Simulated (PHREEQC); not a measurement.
PHREEQC input (ion-association model, phreeqc.dat):

```
SOLUTION 1
  temp 85
  units mol/kgw
  pH 7 charge
  Cl 0.065
  S(6) 0.0017
  Cu(2) 0.0017
END
```

Output (species under 1e-12 mol/kgw left out):

```
Initial solution 1.

-----------------------------Solution composition------------------------------

	Elements           Molality       Moles

	Cl                6.500e-02   6.500e-02
	Cu(2)             1.700e-03   1.700e-03
	S(6)              1.700e-03   1.700e-03

----------------------------Description of solution----------------------------

                                       pH  =   1.281      Charge balance
                                       pe  =   4.000
    Specific Conductance (µS/cm,  85°C)  = 61133
                        Density (g/cm³)  =   0.97008
                               Volume (L)  =   1.03357
                        Activity of water  =   0.998
                 Ionic strength (mol/kgw)  =   6.709e-02
                       Mass of water (kg)  =   1.000e+00
                 Total alkalinity (eq/kg)  =  -6.500e-02
                       Temperature (°C)  =  85.00
                  Electrical balance (eq)  =  -1.381e-12
 Percent error, 100*(Cat-|An|)/(Cat+|An|)  =  -0.00
                               Iterations  =   9
                                  Total H  = 1.110774e+02
                                  Total O  = 5.551302e+01

----------------------------Distribution of species----------------------------

                                               Log       Log       Log    mole V
   Species          Molality    Activity  Molality  Activity     Gamma  cm³/mol

   H+              6.344e-02   5.233e-02    -1.198    -1.281    -0.084      0.00
   OH-             7.948e-12   6.106e-12   -11.100   -11.214    -0.115     -4.46
   H2O             5.551e+01   9.978e-01     1.744    -0.001     0.000     18.60
Cl            6.500e-02
   Cl-             6.420e-02   4.957e-02    -1.192    -1.305    -0.112     17.48
   CuCl+           7.444e-04   5.768e-04    -3.128    -3.239    -0.111     -7.26
   CuCl2           2.594e-05   2.635e-05    -4.586    -4.579     0.007     68.41
   CuCl3-          1.449e-08   1.123e-08    -7.839    -7.950    -0.111     (0)
   CuCl4-2         2.311e-11   8.865e-12   -10.636   -11.052    -0.416     (0)
Cu(2)         1.700e-03
   Cu+2            9.243e-04   3.747e-04    -3.034    -3.426    -0.392    -27.64
   CuCl+           7.444e-04   5.768e-04    -3.128    -3.239    -0.111     -7.26
   CuCl2           2.594e-05   2.635e-05    -4.586    -4.579     0.007     68.41
   CuSO4           5.388e-06   5.472e-06    -5.269    -5.262     0.007     17.11
   CuCl3-          1.449e-08   1.123e-08    -7.839    -7.950    -0.111     (0)
   CuOH+           9.220e-11   7.144e-11   -10.035   -10.146    -0.111     (0)
   CuCl4-2         2.311e-11   8.865e-12   -10.636   -11.052    -0.416     (0)
S(6)          1.700e-03
   HSO4-           1.562e-03   1.220e-03    -2.806    -2.914    -0.107     41.54
   SO4-2           1.329e-04   5.066e-05    -3.877    -4.295    -0.419     16.06
   CuSO4           5.388e-06   5.472e-06    -5.269    -5.262     0.007     17.11

------------------------------Saturation indices-------------------------------

  Phase               SI** log IAP   log K(358 K,   1 atm)

  H2(g)           -10.81    -13.93   -3.12  H2
  H2O(g)           -0.25     -0.00    0.25  H2O
  O2(g)           -45.30    -48.41   -3.11  O2

**For a gas, SI = log10(fugacity). Fugacity = pressure * phi / 1 atm.
  For ideal gases, phi = 1.
```

No solid was allowed to form. Species that the database lacks are ignored. Constants without temperature data keep their 25 °C values here. Rows of some solids may be left out of the saturation table. The pe isn't typed and stays at its default of 4, so the indices of metals, sulfur and redox gases mean little. Solids whose constants lack an enthalpy keep their 25 °C log K in the table.
